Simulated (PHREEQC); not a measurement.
Predominance of Fe at 10 °C: total Fe 2e-05 mol/kgw, in an inert sodium salt; pH is set by adding NaOH or an inert acid, and the ionic strength runs from 0.0011 to 0.13 mol/kgw over the map. No CO2 enters from the air. The second axis is log10 of total F in mol/kgw; Fe is present as Fe(3), under 0.21 atm of O2. Only these solids could form: Hematite.  Each point names the form that holds most of the Fe.

Computed with PHREEQC (ion-association model, wateq4f.dat).

```
log total F | pH from 1 to 9 in steps of 0.5
  -2.6 | 3  4  4  4  1  1  1  1  1  1  1  1  1  1  1  1  1
 -3.02 | 3  3  4  1  1  1  1  1  1  1  1  1  1  1  1  1  1
 -3.43 | 3  3  1  1  1  1  1  1  1  1  1  1  1  1  1  1  1
 -3.85 | 2  3  1  1  1  1  1  1  1  1  1  1  1  1  1  1  1
 -4.27 | 2  1  1  1  1  1  1  1  1  1  1  1  1  1  1  1  1
 -4.68 | 2  1  1  1  1  1  1  1  1  1  1  1  1  1  1  1  1
  -5.1 | 2  1  1  1  1  1  1  1  1  1  1  1  1  1  1  1  1
 -5.52 | 2  1  1  1  1  1  1  1  1  1  1  1  1  1  1  1  1
 -5.93 | 2  1  1  1  1  1  1  1  1  1  1  1  1  1  1  1  1
 -6.35 | 2  1  1  1  1  1  1  1  1  1  1  1  1  1  1  1  1
 -6.77 | 2  1  1  1  1  1  1  1  1  1  1  1  1  1  1  1  1
 -7.18 | 2  1  1  1  1  1  1  1  1  1  1  1  1  1  1  1  1
  -7.6 | 2  1  1  1  1  1  1  1  1  1  1  1  1  1  1  1  1
```

Key: 1 = Hematite (solid), 2 = Fe+3, 3 = FeF+2, 4 = FeF2+.

Phases and species missing from the database can't appear, and slow reactions may keep a real system off this map. At this temperature some constants are extrapolated from 25 °C, and those without enthalpy data are left unchanged. Fluoro complexes past AlF4- and FeF3 are missing from the database.
